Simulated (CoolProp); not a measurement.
The numbers come from the reference Helmholtz-energy equation of state, Akasaka 2012 in CoolProp.

Q: For CF3OCH3 (HFE-143m), give the phase and the Joule-Thomson coefficient (K/MPa) at 58.95 °C and 0.382 MPa; 22.65 °C and 0.0392 MPa; 115.35 °C and 0.049 MPa.

A: 
- 58.95 °C and 0.382 MPa: gas; Joule-Thomson coefficient 17.1
- 22.65 °C and 0.0392 MPa: gas; Joule-Thomson coefficient 25.0
- 115.35 °C and 0.049 MPa: gas; Joule-Thomson coefficient 10.0
